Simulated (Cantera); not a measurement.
An adiabatic, constant-pressure homogeneous reactor starts with C₂H₄ : O₂ : N₂ = 1 : 2 : 7.52 (molar parts), at 1450 K and 62000 Pa. Integrator tolerance rtol = 1e-08.

Model: GRI-Mech 3.0 (53 species, 325 reactions), integrated in Cantera. GRI-Mech 3.0 was tuned for natural gas; its chemistry of ethylene as a main component is partial and can be far from experiment.

What does this change do: initial temperature 1450 to 1648 K?


```
quantity                                                            before                                    after
---------------------------------  ---------------------------------------  ---------------------------------------
time of steepest temperature rise                                  62.4 µs                                  30.2 µs
temperature at 3.00 s                                               2800 K                                   2868 K
equilibrium temperature                                             2800 K                                   2868 K
x(C₂H₄) at 3.00 s                    <1e-12 (gas-phase equilibrium <1e-12)    <1e-12 (gas-phase equilibrium <1e-12)
x(O₂) at 3.00 s                    0.00335 (gas-phase equilibrium 0.00335)  0.00468 (gas-phase equilibrium 0.00468)
x(HCO) at 3.00 s                   1.78e-7 (gas-phase equilibrium 1.78e-7)  2.13e-7 (gas-phase equilibrium 2.13e-7)
x(CH₃) at 3.00 s                     <1e-12 (gas-phase equilibrium <1e-12)    <1e-12 (gas-phase equilibrium <1e-12)
x(CO₂) at 3.00 s                     0.0388 (gas-phase equilibrium 0.0388)    0.0352 (gas-phase equilibrium 0.0352)
```

What does this change do: C2H4 1 to 0.8 parts?


| quantity | before | after |
|---|---|---|
| time of steepest temperature rise | 62.4 µs | 64.7 µs |
| temperature at 3.00 s | 2800 K | 2797 K |
| equilibrium temperature | 2800 K | 2797 K |
| x(C₂H₄) at 3.00 s | <1e-12 (gas-phase equilibrium <1e-12) | <1e-12 (gas-phase equilibrium <1e-12) |
| x(O₂) at 3.00 s | 0.00335 (gas-phase equilibrium 0.00335) | 0.0128 (gas-phase equilibrium 0.0128) |
| x(HCO) at 3.00 s | 1.78e-7 (gas-phase equilibrium 1.78e-7) | 8.66e-8 (gas-phase equilibrium 8.66e-8) |
| x(CH₃) at 3.00 s | <1e-12 (gas-phase equilibrium <1e-12) | <1e-12 (gas-phase equilibrium <1e-12) |
| x(CO₂) at 3.00 s | 0.0388 (gas-phase equilibrium 0.0388) | 0.0531 (gas-phase equilibrium 0.0531) |
